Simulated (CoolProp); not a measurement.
A single-stage vapour-compression cycle with isopentane: evaporating at 249.15 K (dew point), condensing at 292.15 K (bubble point), superheat 2 K, subcooling 2 K, compressor efficiency 0.7, no pressure losses. Each further row changes one setting.

Values from CoolProp's reference Helmholtz-energy equation of state, Lemmon 2006. It is a short technical equation, of lower accuracy than the large ones.

```json
[
 {"case": "as stated", "cooling COP": "3.52", "pressure ratio": "6.80", "discharge temperature (K)": "306.8", "refrigerating effect (kJ/kg)": "295", "volumetric capacity (kJ/m³)": "112"},
 {"case": "evaporating temperature 254.15 K", "cooling COP": "4.14", "pressure ratio": "5.23", "discharge temperature (K)": "304.5", "refrigerating effect (kJ/kg)": "302", "volumetric capacity (kJ/m³)": "146"},
 {"case": "condensing temperature 287.15 K", "cooling COP": "4.07", "pressure ratio": "5.63", "discharge temperature (K)": "301.3", "refrigerating effect (kJ/kg)": "306", "volumetric capacity (kJ/m³)": "116"},
 {"case": "subcooling 7 K", "cooling COP": "3.65", "pressure ratio": "6.80", "discharge temperature (K)": "306.8", "refrigerating effect (kJ/kg)": "306", "volumetric capacity (kJ/m³)": "116"},
 {"case": "superheat 12 K", "cooling COP": "3.55", "pressure ratio": "6.80", "discharge temperature (K)": "317.1", "refrigerating effect (kJ/kg)": "310", "volumetric capacity (kJ/m³)": "113"},
 {"case": "compressor efficiency 0.6", "cooling COP": "3.01", "pressure ratio": "6.80", "discharge temperature (K)": "314.9", "refrigerating effect (kJ/kg)": "295", "volumetric capacity (kJ/m³)": "112"}
]
```
